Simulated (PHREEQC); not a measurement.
PHREEQC input (ion-association model, wateq4f.dat):

```
SOLUTION 1
  temp 35
  units mmol/kgw
  pH 7 charge
  F 1.4
  Cl 0.554
  Ni 0.26
  K 0.034
END
```

Output (species under 1e-10 mol/kgw left out):

```
Initial solution 1.

-----------------------------Solution composition------------------------------

	Elements           Molality       Moles

	Cl                5.540e-04   5.540e-04
	F                 1.400e-03   1.400e-03
	K                 3.400e-05   3.400e-05
	Ni                2.600e-04   2.600e-04

----------------------------Description of solution----------------------------

                                       pH  =   3.194      Charge balance
                                       pe  =   4.000
                        Activity of water  =   1.000
                 Ionic strength (mol/kgw)  =   1.474e-03
                       Mass of water (kg)  =   1.000e+00
                 Total alkalinity (eq/kg)  =  -1.400e-03
                       Temperature (°C)  =  35.00
                  Electrical balance (eq)  =  -2.465e-15
 Percent error, 100*(Cat-|An|)/(Cat+|An|)  =  -0.00
                               Iterations  =   7
                                  Total H  = 1.110138e+02
                                  Total O  = 5.550622e+01

----------------------------Distribution of species----------------------------

                                               Log       Log       Log    mole V
   Species          Molality    Activity  Molality  Activity     Gamma  cm³/mol

   H+              6.665e-04   6.396e-04    -3.176    -3.194    -0.018      0.00
   H2O             5.551e+01   1.000e+00     1.744    -0.000     0.000     18.12
Cl            5.540e-04
   Cl-             5.537e-04   5.299e-04    -3.257    -3.276    -0.019     (0)
   NiCl+           2.999e-07   2.871e-07    -6.523    -6.542    -0.019     (0)
   NiCl2           5.522e-10   5.524e-10    -9.258    -9.258     0.000     (0)
F             1.400e-03
   HF              7.296e-04   7.298e-04    -3.137    -3.137     0.000     (0)
   F-              6.617e-04   6.332e-04    -3.179    -3.198    -0.019     (0)
   NiF+            2.847e-06   2.725e-06    -5.546    -5.565    -0.019     (0)
   HF2-            1.979e-06   1.893e-06    -5.704    -5.723    -0.019     (0)
   H2F2            9.611e-07   9.614e-07    -6.017    -6.017     0.000     (0)
K             3.400e-05
   K+              3.400e-05   3.254e-05    -4.469    -4.488    -0.019     (0)
Ni            2.600e-04
   Ni+2            2.569e-04   2.157e-04    -3.590    -3.666    -0.076     (0)
   NiF+            2.847e-06   2.725e-06    -5.546    -5.565    -0.019     (0)
   NiCl+           2.999e-07   2.871e-07    -6.523    -6.542    -0.019     (0)
   NiCl2           5.522e-10   5.524e-10    -9.258    -9.258     0.000     (0)

------------------------------Saturation indices-------------------------------

  Phase               SI** log IAP   log K(308 K,   1 atm)

  Bunsenite        -9.16      2.72   11.88  NiO
  H2(g)           -14.39    -17.58   -3.19  H2
  H2O(g)           -1.26     -0.00    1.26  H2O
  Ni(OH)2          -8.80      2.72   11.52  Ni(OH)2
  O2(g)           -51.14    -54.10   -2.96  O2

**For a gas, SI = log10(fugacity). Fugacity = pressure * phi / 1 atm.
  For ideal gases, phi = 1.
```

No solid was allowed to form. Rows of some solids may be left out of the saturation table. The pe isn't typed and stays at its default of 4, so the indices of metals, sulfur and redox gases mean little. Solids whose constants lack an enthalpy keep their 25 °C log K in the table.
